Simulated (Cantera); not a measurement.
A freely propagating, adiabatic, planar premixed flame of C₂H₆ : O₂ : N₂ = 1 : 2.92 : 11 (molar parts), equivalence ratio 1.2, unburnt at 550 K and 13300 Pa; multicomponent+Soret transport, grid criteria slope 0.08 and curve 0.16, no radiation.

Model: GRI-Mech 3.0 (53 species, 325 reactions), integrated in Cantera. Burning velocities carry a grid error of a few per cent, more on coarse grids.

Question: Predict: laminar burning velocity; thermal thickness; peak x(CH₂O); peak x(C₂H₄); peak x(H).

Answer: 
* **laminar burning velocity**: 143 cm/s
* **thermal thickness**: 1.90 mm
* **peak x(CH₂O)**: 0.00229
* **peak x(C₂H₄)**: 0.00686
* **peak x(H)**: 0.0182
